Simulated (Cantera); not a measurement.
A closed system holds: 1 mol SiC, 0.0019 mol Si, 4.3 mol H2.

Cantera equilibrium calculation (NASA polynomials, part measured and part estimated; ideal gas, pure solids and liquids). Candidate condensed phases: C, C6H6, C7H8, C8H18, Si, SiC; 87 gas species. Mutual solubility and eutectic melting of coexisting phases are not modelled. The numbers say what is thermodynamically allowed, not how fast it happens.

Stable condensed phases, one row left out:

```
T in K \ P in Pa
               1      10     100    1000   10000  100000 1000000
   2823        A       A       A       A       B       C       D
   2773        A       A       A       B       B       C       D
   2723        A       A       A       B       E       C       D
   2673        A       A       B       B       E       C       D
   2573        A       A       B       B       C       C       D
   2523        A       B       B       B       C       C       D
   2473        A       B       B       E       C       C       D
   2423        B       B       B       E       C       C       D
   2373        B       B       B       E       C       C       D
   2323        B       B       B       E       C       C       D
   2273        B       B       E       E       C       C       D
   2223        B       B       E       C       C       C       D
```

A: gas only; B: C; C: SiC; D: Si + SiC; E: C + SiC.

Task: Give the row for 2623 K.

Result: 1: gas only; 10: gas only; 100: C; 1000: C; 10000: C + SiC; 100000: SiC; 1000000: Si + SiC.
